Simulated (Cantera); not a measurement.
## Gas-phase reforming

An isothermal, constant-pressure homogeneous reactor starts with 34.5 % CH4, 65.5 % CO2, at 1273 K and 1300000 Pa.

Model: GRI-Mech 3.0 (53 species, 325 reactions), integrated in Cantera. The pressure lies above the range GRI-Mech 3.0 was tuned for (to about 10 atm).

```json
[
 {"t (s)": "4.00e-6", "x CH4": "0.345", "x CO2": "0.655", "x H2O2": "<1e-12", "x OH": "<1e-12", "x CH2CO": "<1e-12"},
 {"t (s)": "1.35e-5", "x CH4": "0.345", "x CO2": "0.655", "x H2O2": "<1e-12", "x OH": "<1e-12", "x CH2CO": "<1e-12"},
 {"t (s)": "4.56e-5", "x CH4": "0.345", "x CO2": "0.655", "x H2O2": "<1e-12", "x OH": "<1e-12", "x CH2CO": "<1e-12"},
 {"t (s)": "0.000154", "x CH4": "0.345", "x CO2": "0.655", "x H2O2": "<1e-12", "x OH": "<1e-12", "x CH2CO": "<1e-12"},
 {"t (s)": "0.000520", "x CH4": "0.345", "x CO2": "0.655", "x H2O2": "<1e-12", "x OH": "<1e-12", "x CH2CO": "<1e-12"},
 {"t (s)": "0.00175", "x CH4": "0.345", "x CO2": "0.655", "x H2O2": "<1e-12", "x OH": "<1e-12", "x CH2CO": "<1e-12"},
 {"t (s)": "0.00592", "x CH4": "0.345", "x CO2": "0.655", "x H2O2": "<1e-12", "x OH": "<1e-12", "x CH2CO": "<1e-12"},
 {"t (s)": "0.0200", "x CH4": "0.345", "x CO2": "0.655", "x H2O2": "<1e-12", "x OH": "<1e-12", "x CH2CO": "<1e-12"},
 {"t (s)": "0.0675", "x CH4": "0.344", "x CO2": "0.655", "x H2O2": "<1e-12", "x OH": "<1e-12", "x CH2CO": "8.38e-12"},
 {"t (s)": "0.228", "x CH4": "0.343", "x CO2": "0.655", "x H2O2": "<1e-12", "x OH": "2.17e-12", "x CH2CO": "1.59e-10"},
 {"t (s)": "0.770", "x CH4": "0.340", "x CO2": "0.653", "x H2O2": "<1e-12", "x OH": "8.60e-12", "x CH2CO": "3.23e-9"},
 {"t (s)": "2.60", "x CH4": "0.327", "x CO2": "0.645", "x H2O2": "<1e-12", "x OH": "3.72e-11", "x CH2CO": "5.94e-8"},
 {"t (s)": "8.77", "x CH4": "0.290", "x CO2": "0.607", "x H2O2": "<1e-12", "x OH": "2.01e-10", "x CH2CO": "7.67e-7"},
 {"t (s)": "29.6", "x CH4": "0.201", "x CO2": "0.486", "x H2O2": "<1e-12", "x OH": "1.14e-9", "x CH2CO": "8.94e-6"},
 {"t (s)": "100", "x CH4": "0.174", "x CO2": "0.424", "x H2O2": "<1e-12", "x OH": "1.68e-9", "x CH2CO": "9.50e-6"}
]
```
x: mole fraction; the columns are a selection and need not sum to one.

Equilibrium at this temperature and pressure: CH4 0.00288, CO2 0.0926, H2O2 <1e-12, OH 3.92e-10, CH2CO 1.03e-8 (gas phase only).
